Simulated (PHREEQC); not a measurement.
PHREEQC input (ion-association model, phreeqc.dat):

```
SOLUTION 1
  temp 25
  units mol/kgw
  pH 7 charge
  S(-2) 0.014
  Na 0.1081
END
```

Output:

```
Initial solution 1.

-----------------------------Solution composition------------------------------

	Elements           Molality       Moles

	Na                1.081e-01   1.081e-01
	S(-2)             1.400e-02   1.400e-02

----------------------------Description of solution----------------------------

                                       pH  =  12.803      Charge balance
                                       pe  =   4.000
    Specific Conductance (µS/cm,  25°C)  = 19326
                        Density (g/cm³)  =   1.00174
                               Volume (L)  =   1.00265
                        Activity of water  =   0.996
                 Ionic strength (mol/kgw)  =   1.167e-01
                       Mass of water (kg)  =   1.000e+00
                 Total alkalinity (eq/kg)  =   1.081e-01
                       Temperature (°C)  =  25.00
                  Electrical balance (eq)  =  -1.343e-15
 Percent error, 100*(Cat-|An|)/(Cat+|An|)  =  -0.00
                               Iterations  =   9
                                  Total H  = 1.111033e+02
                                  Total O  = 5.559168e+01

----------------------------Distribution of species----------------------------

                                               Log       Log       Log    mole V
   Species          Molality    Activity  Molality  Activity     Gamma  cm³/mol

   OH-             8.547e-02   6.408e-02    -1.068    -1.193    -0.125     -3.69
   H+              1.922e-13   1.574e-13   -12.716   -12.803    -0.087      0.00
   H2O             5.551e+01   9.965e-01     1.744    -0.002     0.000     18.07
H(0)          3.415e-37
   H2              1.708e-37   1.754e-37   -36.768   -36.756     0.012     28.61
Na            1.081e-01
   Na+             1.081e-01   8.392e-02    -0.966    -1.076    -0.110     -1.06
   NaOH            5.235e-13   5.377e-13   -12.281   -12.269     0.012     (0)
O(0)          2.619e-19
   O2              1.310e-19   1.345e-19   -18.883   -18.871     0.012     30.40
S(-2)         1.400e-02
   S-2             8.632e-03   3.088e-03    -2.064    -2.510    -0.446     (0)
   HS-             5.368e-03   4.024e-03    -2.270    -2.395    -0.125     20.90
   H2S             5.391e-09   5.538e-09    -8.268    -8.257     0.012     37.16

------------------------------Saturation indices-------------------------------

  Phase               SI** log IAP   log K(298 K,   1 atm)

  H2(g)           -33.65    -36.76   -3.10  H2
  H2O(g)           -1.50     -0.00    1.50  H2O
  H2S(g)           -7.21    -15.20   -7.99  H2S
  O2(g)           -15.98    -18.87   -2.89  O2
  Sulfur           20.47     25.35    4.88  S

**For a gas, SI = log10(fugacity). Fugacity = pressure * phi / 1 atm.
  For ideal gases, phi = 1.
```

No solid was allowed to form. With this much S-2 the pH rests on the database's HS-/S-2 constant; if that pK is higher, the solution is more alkaline. The database's pK near 12.9 for HS-/S-2 is now thought far too low, so its S-2 is overstated. Rows of some solids may be left out of the saturation table. The pe isn't typed and stays at its default of 4, so the indices of metals, sulfur and redox gases mean little.
